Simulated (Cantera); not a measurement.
What does this Cantera script print?

```python
import numpy as np
import cantera as ct

gas_names = """
    C CCL CCLF3 CCL2 CCL2F2 CCL3 CCL3F CCL4 CF CF2 CF3 CF4 CH CHCL CHCLF2 CHCL2F CHCL3 CHF3 CH2 CH2CLF
    CH2CL2 CH2F2 CH3 CH3CL CH3F CH4 C2 C2CL2 C2CL4 C2CL6 C2F2 C2F4 C2H C2HCL C2HF C2H2,acetylene
    C2H2,vinylidene C2H3,vinyl C2H4 C2H5 C2H6 C3 C3H3,propargyl C3H4,allene C3H4,propyne C3H4,cyclo-
    C3H5,allyl C3H6,propylene C3H6,cyclo- C3H7,n-propyl C3H7,i-propyl C3H8 C4 C4H2 C4H4,1,3-cyclo-
    C4H6,butadiene C4H6,2-butyne C4H6,cyclo- C4H8,1-butene C4H8,cis2-buten C4H8,tr2-butene
    C4H8,isobutene C4H8,cyclo- C4H9,n-butyl C4H9,i-butyl C4H9,s-butyl C4H9,t-butyl C4H10,isobutane
    C4H10,n-butane C5 C5H6,1,3cyclo- C5H8,cyclo- C5H10,1-pentene C5H10,cyclo- C5H11,pentyl
    C5H11,t-pentyl C5H12,n-pentane C5H12,i-pentane CH3C(CH3)2CH3 C6H2 C6H5,phenyl C6H6 C6H10,cyclo-
    C6H12,1-hexene C6H12,cyclo- C6H13,n-hexyl C7H7,benzyl C7H8 C7H14,1-heptene C7H15,n-heptyl
    C7H16,n-heptane C8H8,styrene C8H10,ethylbenz C8H16,1-octene C8H17,n-octyl C8H18,isooctane
    C8H18,n-octane C9H19,n-nonyl C10H8,naphthale C10H21,n-decyl C12H9,o-bipheny C12H10,bipheny CL CLF
    CLF3 CL2 F F2 H HCL HF H2 H2F2 H3F3 H4F4 H5F5 H6F6 H7F7
""".split()
cond_names = """
    C(gr) C6H6(L) C7H8(L) C8H18(L),n-octa
""".split()


def load(file, names, dense=False):
    # The tables refer to 1 bar. Condensed volumes are neglected.
    table = {s.name: s for s in ct.Species.list_from_file(file)}
    out = []
    for n in names:
        d = dict(table[n].input_data)
        d["thermo"] = dict(d["thermo"], **{"reference-pressure": 1e5})
        if dense:
            d["equation-of-state"] = {"model": "constant-volume", "density": "1e6 g/cm^3"}
        out.append(ct.Species.from_dict(d))
    return out


gas = ct.Solution(thermo="ideal-gas", species=load("nasa_gas.yaml", gas_names))
cond = {s.name: ct.Solution(thermo="fixed-stoichiometry", species=[s], name=s.name)
        for s in load("nasa_condensed.yaml", cond_names, dense=True)}
atoms = {
    'CF4': {'C': 1, 'F': 4},
    'H2': {'H': 2},
    'HCl': {'H': 1, 'CL': 1},
}
top_T = {'C(gr)': 4500}  # K; cautious upper limits of use, not melting points


def equilibrate(T, P, feed):
    n = {}
    for name, mol in feed.items():
        for a, k in atoms[name].items():
            n[a] = n.get(a, 0.0) + k * mol
    gas.TPX = T, P, n
    mass = sum(n.values()) * gas.mean_molecular_weight
    gas.equilibrate("TP")
    valid = [c for c in cond.values() if c.min_temp <= T <= top_T.get(c.name, c.max_temp)]
    mix = ct.Mixture([(gas, mass / gas.mean_molecular_weight)] + [(c, 0.0) for c in valid])
    mix.T, mix.P = T, P
    mix.equilibrate("TP", solver="vcs", rtol=1e-11, max_steps=5000)
    return mix


results = []
feed = {'CF4': 1, 'H2': 0.68, 'HCl': 2}  # mol
T = 2898.15  # K
P = 1333.22  # Pa
mix = equilibrate(T, P, feed)
results.append((T, P, feed, dict(zip(mix.species_names, mix.species_moles))))
x = sorted(zip(gas.X, gas.species_names), reverse=True)
print(f"T = {T:g} K  P = {P:g} Pa  gas = {mix.phase_moles(0):.4g} mol")
print("   x: " + "  ".join(f"{s} {v:.3e}" for v, s in x if v > 0.0001))
print("   condensed (mol): " + ("  ".join(f"{mix.phase(i).name} {mix.phase_moles(i):.4g}"
      for i in range(1, mix.n_phases) if mix.phase_moles(i) > 1e-12) or "none"))
```

Result:

```
T = 2898.15 K  P = 1333.22 Pa  gas = 6.184 mol
   x: HF 5.111e-01  CL 3.134e-01  F 1.206e-01  H 2.122e-02  CF 1.120e-02  HCL 9.909e-03  C3 7.594e-03  CF2 1.969e-03  C 1.394e-03  C2 7.560e-04  H2 4.599e-04  C2H 1.435e-04  C5 1.010e-04
   condensed (mol): C(gr) 0.7537
```

Method: chemical equilibrium by Gibbs-energy minimisation in Cantera with the NASA 1993 tables (ideal gas, pure condensed phases). The tables' values for CCl are old estimates; treat these amounts as uncertain.
